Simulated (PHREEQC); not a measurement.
PHREEQC input (ion-association model, phreeqc.dat):

```
SOLUTION 1
  temp 25
  units mmol/kgw
  pH 7 charge
  Cl 16.8
  Sr 8.4
  S(6) 0.073
  Na 0.146
  Si 0.0043
END
```

Output (species under 1e-12 mol/kgw left out):

```
Initial solution 1.

-----------------------------Solution composition------------------------------

	Elements           Molality       Moles

	Cl                1.680e-02   1.680e-02
	Na                1.460e-04   1.460e-04
	S(6)              7.300e-05   7.300e-05
	Si                4.300e-06   4.300e-06
	Sr                8.400e-03   8.400e-03

----------------------------Description of solution----------------------------

                                       pH  =   6.973      Charge balance
                                       pe  =   4.000
    Specific Conductance (µS/cm,  25°C)  = 1975
                        Density (g/cm³)  =   0.99822
                               Volume (L)  =   1.00313
                        Activity of water  =   1.000
                 Ionic strength (mol/kgw)  =   2.532e-02
                       Mass of water (kg)  =   1.000e+00
                 Total alkalinity (eq/kg)  =  -1.489e-18
                       Temperature (°C)  =  25.00
                  Electrical balance (eq)  =   2.360e-17
 Percent error, 100*(Cat-|An|)/(Cat+|An|)  =   0.00
                               Iterations  =   4
                                  Total H  = 1.110125e+02
                                  Total O  = 5.550653e+01

----------------------------Distribution of species----------------------------

                                               Log       Log       Log    mole V
   Species          Molality    Activity  Molality  Activity     Gamma  cm³/mol

   H+              1.207e-07   1.063e-07    -6.918    -6.973    -0.055      0.00
   OH-             1.114e-07   9.516e-08    -6.953    -7.022    -0.069     -3.96
   H2O             5.551e+01   9.996e-01     1.744    -0.000     0.000     18.07
Cl            1.680e-02
   Cl-             1.680e-02   1.437e-02    -1.775    -1.842    -0.068     18.19
Na            1.460e-04
   Na+             1.460e-04   1.257e-04    -3.836    -3.901    -0.065     -1.30
   NaSO4-          1.954e-08   1.689e-08    -7.709    -7.772    -0.063     14.86
S(6)          7.300e-05
   SO4-2           4.859e-05   2.680e-05    -4.313    -4.572    -0.258     14.99
   SrSO4           2.439e-05   2.453e-05    -4.613    -4.610     0.003     24.24
   NaSO4-          1.954e-08   1.689e-08    -7.709    -7.772    -0.063     14.86
   HSO4-           3.227e-10   2.771e-10    -9.491    -9.557    -0.066     40.40
Si            4.300e-06
   H4SiO4          4.293e-06   4.318e-06    -5.367    -5.365     0.003     52.08
   H3SiO4-         6.989e-09   5.988e-09    -8.156    -8.223    -0.067     28.09
Sr            8.400e-03
   Sr+2            8.376e-03   4.693e-03    -2.077    -2.329    -0.252    -17.43
   SrSO4           2.439e-05   2.453e-05    -4.613    -4.610     0.003     24.24
   SrOH+           2.624e-09   2.263e-09    -8.581    -8.645    -0.064     (0)

------------------------------Saturation indices-------------------------------

  Phase               SI** log IAP   log K(298 K,   1 atm)

  Celestite        -0.24     -6.90   -6.66  SrSO4
  Chalcedony       -1.81     -5.36   -3.55  SiO2
  H2(g)           -22.00    -25.10   -3.10  H2
  H2O(g)           -1.50     -0.00    1.50  H2O
  Halite           -7.31     -5.74    1.57  NaCl
  O2(g)           -39.29    -42.19   -2.89  O2
  Quartz           -1.38     -5.36   -3.98  SiO2
  SiO2(a)          -2.65     -5.36   -2.71  SiO2

**For a gas, SI = log10(fugacity). Fugacity = pressure * phi / 1 atm.
  For ideal gases, phi = 1.
```

This is a speciation only: nothing precipitates in the calculation. Complexes and solids missing from the database can't appear. Rows of some solids may be left out of the saturation table. The pe isn't typed and stays at its default of 4, so the indices of metals, sulfur and redox gases mean little.
